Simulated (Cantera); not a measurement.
Source: NASA polynomial tables (part measured, part estimated), evaluated in Cantera. Values are per mole of reaction as written; species without (g) are pure solids or liquids, kept so even where they would boil at 1 bar. TiC: taken at fixed stoichiometry.

2 CH3(g) + 4 TiC ⇌ 4 Ti + 3 C2H2(g), with ΔH° = 1127.3 kJ and ΔS° = 240.9 J/K at 300 K.

Q: How far is the shortcut ΔG° ≈ ΔH°(300 K) − T·ΔS°(300 K) from the full temperature-dependent value at 2373, 2448, 2523, 2598, 2673, 2748 K?

A: 
```
T (K)  shortcut (kJ)  full (kJ)  difference (kJ)  difference in log10 K  condensed phases
-----  -------------  ---------  ---------------  ---------------------  ----------------
2373           555.6      501.7             53.9                  -1.19     TiC(s), Ti(l)
2448           537.6      478.6             59.0                  -1.26     TiC(s), Ti(l)
2523           519.5      455.3             64.2                  -1.33     TiC(s), Ti(l)
2598           501.4      432.0             69.4                  -1.40     TiC(s), Ti(l)
2673           483.4      408.7             74.7                  -1.46     TiC(s), Ti(l)
2748           465.3      385.3             80.0                  -1.52     TiC(s), Ti(l)
```
The shortcut ignores heat capacities and the phase changes listed.
